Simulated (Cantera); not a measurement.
Cantera run:

```python
import numpy as np
import cantera as ct

gas_names = """
    C CF CF2 CF3 CF4 CH CHF3 CH2 CH2F2 CH3 CH3F CH4 C2 C2F2 C2F4 C2H C2HF C2H2,acetylene C2H2,vinylidene
    C2H3,vinyl C2H4 C2H5 C2H6 C3 C3H3,propargyl C3H4,allene C3H4,propyne C3H4,cyclo- C3H5,allyl
    C3H6,propylene C3H6,cyclo- C3H7,n-propyl C3H7,i-propyl C3H8 C4 C4H2 C4H4,1,3-cyclo- C4H6,butadiene
    C4H6,2-butyne C4H6,cyclo- C4H8,1-butene C4H8,cis2-buten C4H8,tr2-butene C4H8,isobutene C4H8,cyclo-
    C4H9,n-butyl C4H9,i-butyl C4H9,s-butyl C4H9,t-butyl C4H10,isobutane C4H10,n-butane C5 C5H6,1,3cyclo-
    C5H8,cyclo- C5H10,1-pentene C5H10,cyclo- C5H11,pentyl C5H11,t-pentyl C5H12,n-pentane C5H12,i-pentane
    CH3C(CH3)2CH3 C6H2 C6H5,phenyl C6H6 C6H10,cyclo- C6H12,1-hexene C6H12,cyclo- C6H13,n-hexyl
    C7H7,benzyl C7H8 C7H14,1-heptene C7H15,n-heptyl C7H16,n-heptane C8H8,styrene C8H10,ethylbenz
    C8H16,1-octene C8H17,n-octyl C8H18,isooctane C8H18,n-octane C9H19,n-nonyl C10H8,naphthale
    C10H21,n-decyl C12H9,o-bipheny C12H10,bipheny F F2 H HF H2 H2F2 H3F3 H4F4 H5F5 H6F6 H7F7
""".split()
cond_names = """
    C(gr) C6H6(L) C7H8(L) C8H18(L),n-octa
""".split()


def load(file, names, dense=False):
    # The tables refer to 1 bar. Condensed volumes are neglected.
    table = {s.name: s for s in ct.Species.list_from_file(file)}
    out = []
    for n in names:
        d = dict(table[n].input_data)
        d["thermo"] = dict(d["thermo"], **{"reference-pressure": 1e5})
        if dense:
            d["equation-of-state"] = {"model": "constant-volume", "density": "1e6 g/cm^3"}
        out.append(ct.Species.from_dict(d))
    return out


gas = ct.Solution(thermo="ideal-gas", species=load("nasa_gas.yaml", gas_names))
cond = {s.name: ct.Solution(thermo="fixed-stoichiometry", species=[s], name=s.name)
        for s in load("nasa_condensed.yaml", cond_names, dense=True)}
atoms = {
    'CH3F': {'C': 1, 'H': 3, 'F': 1},
    'H2': {'H': 2},
    'CH4': {'C': 1, 'H': 4},
}
top_T = {'C(gr)': 4500}  # K; cautious upper limits of use, not melting points


def equilibrate(T, P, feed):
    n = {}
    for name, mol in feed.items():
        for a, k in atoms[name].items():
            n[a] = n.get(a, 0.0) + k * mol
    gas.TPX = T, P, n
    mass = sum(n.values()) * gas.mean_molecular_weight
    gas.equilibrate("TP")
    valid = [c for c in cond.values() if c.min_temp <= T <= top_T.get(c.name, c.max_temp)]
    mix = ct.Mixture([(gas, mass / gas.mean_molecular_weight)] + [(c, 0.0) for c in valid])
    mix.T, mix.P = T, P
    mix.equilibrate("TP", solver="vcs", rtol=1e-11, max_steps=5000)
    return mix


results = []
feed = {'CH3F': 1, 'H2': 0.34, 'CH4': 0.042}  # mol
T = 2273  # K
for P in [1, 6.8, 46, 320, 2200, 15000, 100000]:
    mix = equilibrate(T, P, feed)
    results.append((T, P, feed, dict(zip(mix.species_names, mix.species_moles))))

top = {s: max(r[3][s] / sum(r[3][g] for g in gas_names) for r in results) for s in gas_names}
cols = sorted((s for s in top if top[s] > 1e-05), key=lambda s: -top[s])[:7]
seen = [c for c in cond_names if any(r[3].get(c, 0) > 1e-12 for r in results)]
print("log10 of partial pressures in bar; condensed amounts in mol")
print(f"{'P/Pa':>10s}" + "".join(f"{s[:9]:>10s}" for s in cols + seen))
for T, P, feed, n in results:
    ng = sum(n[g] for g in gas_names)
    print(f"{P:10.4g}" + "".join(f"{np.log10(max(n[s] / ng * P / 1e5, 1e-99)):10.3f}" for s in cols)
          + "".join(f"{n.get(c, 0):10.4g}" for c in seen))
```

It prints:

```
log10 of partial pressures in bar; condensed amounts in mol
      P/Pa         H        H2        HF         F C2H2,acet        C3         C     C(gr)
         1    -5.180    -6.208    -5.566    -7.500    -8.631    -7.996    -8.270     1.026
       6.8    -4.495    -4.839    -4.670    -7.288    -7.262    -7.996    -8.270     1.035
        46    -3.948    -3.745    -3.779    -6.944    -6.168    -7.996    -8.270     1.033
       320    -3.473    -2.794    -2.903    -6.544    -5.218    -7.996    -8.270     1.032
      2200    -3.034    -1.916    -2.051    -6.131    -4.339    -7.996    -8.270     1.032
   1.5e+04    -2.609    -1.066    -1.212    -5.717    -3.490    -7.996    -8.270     1.031
     1e+05    -2.194    -0.237    -0.386    -5.305    -2.660    -7.996    -8.270     1.031
```

Cantera equilibrium calculation (NASA polynomials, part measured and part estimated; ideal gas, pure solids and liquids).
